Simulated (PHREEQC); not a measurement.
Predominance of Si at 25 °C: total Si 0.0002 mol/kgw, S(6) 0.0043, in an inert sodium salt; pH is set by adding NaOH or an inert acid, and the ionic strength runs from 0.018 to 0.33 mol/kgw over the map. No CO2 enters from the air. The second axis is log10 of total F in mol/kgw; Si is present as Si, under 0.21 atm of O2. Only these solids could form: Quartz.  Each point names the form that holds most of the Si.

Computed with PHREEQC (ion-association model, wateq4f.dat).

```
log total F | pH from 2 to 12 in steps of 0.62
    -1 | cccccccddddaabbbb
 -1.33 | ccccccadaaaaabbbb
 -1.67 | cccccaaaaaaaabbbb
    -2 | ccccaaaaaaaaabbbb
 -2.33 | cccaaaaaaaaaabbbb
 -2.67 | aaaaaaaaaaaaabbbb
    -3 | aaaaaaaaaaaaabbbb
 -3.33 | aaaaaaaaaaaaabbbb
 -3.67 | aaaaaaaaaaaaabbbb
    -4 | aaaaaaaaaaaaabbbb
 -4.33 | aaaaaaaaaaaaabbbb
 -4.67 | aaaaaaaaaaaaabbbb
    -5 | aaaaaaaaaaaaabbbb
```

Key: a = H4SiO4 (aq), b = H3SiO4-, c = SiF6-2, d = Quartz (solid).

Phases and species missing from the database can't appear, and slow reactions may keep a real system off this map. SiF6-2 is the database's only silicon fluoride.
